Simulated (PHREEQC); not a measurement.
0.79 g of hydrous ferric oxide (600 m²/g; 0.2 weak and 0.005 strong sites per Fe, Dzombak-Morel constants, diffuse double layer) in 1 kg of water with 0.001 mol/kgw of an inert sodium salt and 0.0018 mol/kgw CuSO4 and 2e-05 mol/kgw Na2SO4, at 25 °C; the pH is set by adding NaOH or the inert anion's acid. Oxygen is held at 0.21 atm. No CO2 enters from the air. No solid was allowed to form.

Base run: PHREEQC, ion-association model, wateq4f.dat. Each further column changes one thing. The table gives S sorbed (%).

```json
[
 {"pH": "3", "base": "46.6", "no electrostatic term (-no_edl)": "0.3", "background salt from 0.001 to 0.0001 mol/kgw": "46.8", "oxide from 0.79 to 4 g/kgw": "100.0", "0.0013 mol/kgw CaCl2 added": "45.9"},
 {"pH": "3.75", "base": "46.5", "no electrostatic term (-no_edl)": "0.3", "background salt from 0.001 to 0.0001 mol/kgw": "46.7", "oxide from 0.79 to 4 g/kgw": "100.0", "0.0013 mol/kgw CaCl2 added": "45.7"},
 {"pH": "4.5", "base": "44.8", "no electrostatic term (-no_edl)": "0.3", "background salt from 0.001 to 0.0001 mol/kgw": "45.0", "oxide from 0.79 to 4 g/kgw": "100.0", "0.0013 mol/kgw CaCl2 added": "43.9"},
 {"pH": "4.88", "base": "42.4", "no electrostatic term (-no_edl)": "0.2", "background salt from 0.001 to 0.0001 mol/kgw": "42.6", "oxide from 0.79 to 4 g/kgw": "99.9", "0.0013 mol/kgw CaCl2 added": "41.4"},
 {"pH": "5.62", "base": "34.4", "no electrostatic term (-no_edl)": "0.1", "background salt from 0.001 to 0.0001 mol/kgw": "34.7", "oxide from 0.79 to 4 g/kgw": "___", "0.0013 mol/kgw CaCl2 added": "33.4"},
 {"pH": "6.38", "base": "30.5", "no electrostatic term (-no_edl)": "0.0", "background salt from 0.001 to 0.0001 mol/kgw": "30.8", "oxide from 0.79 to 4 g/kgw": "90.2", "0.0013 mol/kgw CaCl2 added": "___"},
 {"pH": "7.12", "base": "29.3", "no electrostatic term (-no_edl)": "0.0", "background salt from 0.001 to 0.0001 mol/kgw": "29.6", "oxide from 0.79 to 4 g/kgw": "58.2", "0.0013 mol/kgw CaCl2 added": "28.2"},
 {"pH": "7.5", "base": "28.2", "no electrostatic term (-no_edl)": "0.0", "background salt from 0.001 to 0.0001 mol/kgw": "28.5", "oxide from 0.79 to 4 g/kgw": "37.8", "0.0013 mol/kgw CaCl2 added": "___"},
 {"pH": "8.25", "base": "18.5", "no electrostatic term (-no_edl)": "0.0", "background salt from 0.001 to 0.0001 mol/kgw": "18.7", "oxide from 0.79 to 4 g/kgw": "6.4", "0.0013 mol/kgw CaCl2 added": "17.1"},
 {"pH": "9", "base": "3.0", "no electrostatic term (-no_edl)": "0.0", "background salt from 0.001 to 0.0001 mol/kgw": "3.1", "oxide from 0.79 to 4 g/kgw": "0.3", "0.0013 mol/kgw CaCl2 added": "2.6"}
]
```

Task: Complete the blanks.

Result: 
- 5.62, oxide from 0.79 to 4 g/kgw: 99.3
- 6.38, 0.0013 mol/kgw CaCl2 added: 29.5
- 7.5, 0.0013 mol/kgw CaCl2 added: 27.0

In at least one series the solution becomes supersaturated in solids that the run did not let form, among them Tenorite, Brochantite, Antlerite. The database's constant for dissolved Cu(OH)2 is higher than later reviews accept. The oxide is taken as insoluble; below pH 4 it would dissolve.
